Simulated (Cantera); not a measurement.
Source: NASA polynomial tables (part measured, part estimated), evaluated in Cantera. Values are per mole of reaction as written; species without (g) are pure solids or liquids, kept so even where they would boil at 1 bar. TiO: taken at fixed stoichiometry.

2 TiOCl₂(g) = TiCl₄ + O(g) + TiO, with ΔH° = -6.4 kJ and ΔS° = -193.4 J/K at 300 K.

Question: How far is the shortcut ΔG° ≈ ΔH°(300 K) − T·ΔS°(300 K) from the full temperature-dependent value at 398, 423, 448, 473, 498, 523, 548 K?

Answer: 
```tsv
T (K)	shortcut (kJ)	full (kJ)	difference (kJ)	difference in log10 K
398	70.5	69.6	0.9	-0.12
423	75.4	74.0	1.4	-0.17
448	80.2	78.2	2.0	-0.23
473	85.0	82.4	2.6	-0.29
498	89.9	86.5	3.4	-0.35
523	94.7	90.5	4.2	-0.42
548	99.5	94.5	5.1	-0.48
```
The shortcut ignores the heat-capacity change of the reaction.
